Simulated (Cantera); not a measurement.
Cantera run, input and output.

```python
import numpy as np
import cantera as ct

gas = ct.Solution("gri30.yaml")
gas.TPX = 1150, 110000, {'C2H6': 0.0031, 'O2': 0.028, 'N2': 1}
reactor = ct.IdealGasConstPressureReactor(gas, energy="off", clone=False)
net = ct.ReactorNet([reactor])
net.rtol, net.atol = 1e-08, 1e-18
show = ['C2H6', 'O2', 'C2H', 'N2O', 'NO', 'HO2', 'C2H4']
times = np.geomspace(3e-05, 10, 9)

steps = ct.SolutionArray(gas, extra=["t"])
rows = []
print(f"{'t/s':>10s}{'T/K':>9s}{'P/Pa':>11s}" + "".join(f"{s:>11s}" for s in show))
for t in times:
    while net.time < t:
        t_next = net.step()
        steps.append(gas.state, t=t_next)
    rows.append([np.interp(t, steps.t, y) for y in (steps.T, steps.P, *steps(*show).X.T)])
    print(f"{t:10.3e}{rows[-1][0]:9.1f}{rows[-1][1]:11.4g}" + "".join(f"{x:11.3e}" for x in rows[-1][2:]))
rate = np.gradient(steps.T, steps.t)
print("integrator steps:", len(steps.t))
if steps.T.max() > steps.T[0] + 200:
    print(f"time of steepest temperature rise: {steps.t[rate.argmax()]:.4e} s")
gas.TPX = 1150, 110000, {'C2H6': 0.0031, 'O2': 0.028, 'N2': 1}
gas.equilibrate("TP")
print(f"equilibrium (TP): T = {gas.T:.1f} K  " + "  ".join(f"{s} {gas[s].X[0]:.3e}" for s in show))
```

It prints:

```
       t/s      T/K       P/Pa       C2H6         O2        C2H        N2O         NO        HO2       C2H4
 3.000e-05   1150.0    1.1e+05  3.006e-03  2.716e-02  5.673e-29  9.039e-17  1.303e-21  1.416e-10  2.707e-10
 1.471e-04   1150.0    1.1e+05  3.006e-03  2.716e-02  3.136e-25  7.056e-15  1.325e-19  9.189e-09  1.746e-08
 7.208e-04   1150.0    1.1e+05  3.005e-03  2.715e-02  2.138e-21  7.320e-13  1.221e-17  4.122e-07  8.257e-07
 3.533e-03   1150.0    1.1e+05  2.941e-03  2.712e-02  2.018e-16  1.222e-10  6.443e-15  1.578e-05  6.225e-05
 1.732e-02   1150.0    1.1e+05  2.918e-19  1.753e-02  9.701e-25  2.089e-07  3.726e-08  3.435e-06  4.689e-19
 8.490e-02   1150.0    1.1e+05  1.426e-29  1.666e-02  2.901e-31  4.150e-07  4.505e-08  5.357e-07 -1.961e-29
 4.162e-01   1150.0    1.1e+05  1.552e-27  1.661e-02  3.783e-33  4.404e-07  4.708e-08  2.131e-08  3.846e-27
 2.040e+00   1150.0    1.1e+05  1.429e-28  1.661e-02  1.451e-34  3.676e-07  4.889e-08  9.524e-10 -3.556e-28
 1.000e+01   1150.0    1.1e+05  4.346e-32  1.661e-02  2.087e-35  1.411e-07  4.918e-08  4.032e-10 -5.491e-32
integrator steps: 2243
equilibrium (TP): T = 1150.0 K  C2H6 1.200e-72  O2 1.659e-02  C2H 7.101e-61  N2O 3.462e-09  NO 4.113e-05  HO2 3.437e-10  C2H4 1.335e-62
```

Detailed kinetics in Cantera: GRI-Mech 3.0 (53 species, 325 reactions).
